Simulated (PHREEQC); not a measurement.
0.44 mol of Pyrite (FeS2) reacts with 1 kg of water holding 0.058 mol Na2CO3 at 25 °C by the database's rate law, with log area -0.1 (m² per mol), exponents 0.67, 0.5 (O2) and -0.11 (H+). Oxygen alone is held at its pressure in air (log pO2 = -0.68). No CO2 enters from the air. No other solid was allowed to form.

Equilibrium calculation in PHREEQC: ion-association model, phreeqc.dat.

| time (s) | pH | dissolved Fe (mol/kgw) | dissolved S (mol/kgw) |
|---|---|---|---|
| 10000 | 11.20 | 6.07e-6 | 1.21e-5 |
| 15800 | 11.20 | 9.59e-6 | 1.92e-5 |
| 25100 | 11.20 | 1.52e-5 | 3.05e-5 |
| 39800 | … | 2.41e-5 | 4.83e-5 |
| 100000 | … | 6.05e-5 | 0.000121 |
| 158000 | … | 9.54e-5 | 0.000191 |
| 251000 | … | 0.000151 | 0.000302 |
| 398000 | … | 0.000238 | 0.000476 |
| 631000 | 11.02 | 0.000374 | 0.000748 |
| 1000000 | … | 0.000585 | 0.00117 |
| 2510000 | 10.62 | 0.00140 | 0.00281 |
| 3980000 | 10.42 | 0.00215 | 0.00430 |
| 6310000 | … | 0.00327 | 0.00654 |
| 1.00e7 | 9.93 | 0.00494 | 0.00987 |

**Question.** Some entries are withheld; supply them.

**Answer.** 
- 39800, pH: 11.19
- 100000, pH: 11.17
- 158000, pH: 11.16
- 251000, pH: 11.13
- 398000, pH: 11.08
- 1000000, pH: 10.92
- 6310000, pH: 10.19

Along this series the solution becomes supersaturated in solids that the run did not let form, among them Hematite.
